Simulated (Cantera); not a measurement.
Charge: 1 mol SF6, 0.0066 mol SO2, 2.7 mol O2, held at 1250 °C and 180000 Torr.

Cantera equilibrium calculation (NASA polynomials, part measured and part estimated; ideal gas, pure solids and liquids). Candidate condensed phases: S; 25 gas species. The ideal-gas law is rough above about 30 bar. The tables' values for SF5 are old estimates; treat these amounts as uncertain. Equilibrium is a limit: real reactors are often held back by kinetics, nucleation or transport.

Base state: O2 0.724, SF6 0.267, F 0.00401, SO2F2 0.00393, F2 0.000424, FO2 0.000317, SF4 5.38e-5, SF5 1.89e-5 (mole fractions); condensed: gas only.

### Question
What changes in the equilibrium state with this change: temperature from 1250 °C to 700 °C?

### Answer
| species | before | after |
|---|---|---|
| O2 | 0.724 | 0.728 |
| SF6 | 0.267 | 0.269 |
| SO2F2 | 0.00393 | 0.00267 |
| F | 0.00401 | 6.89e-7 |
| SF4 | 5.38e-5 | 1.83e-9 |
| F2 | 0.000424 | 2.04e-8 |
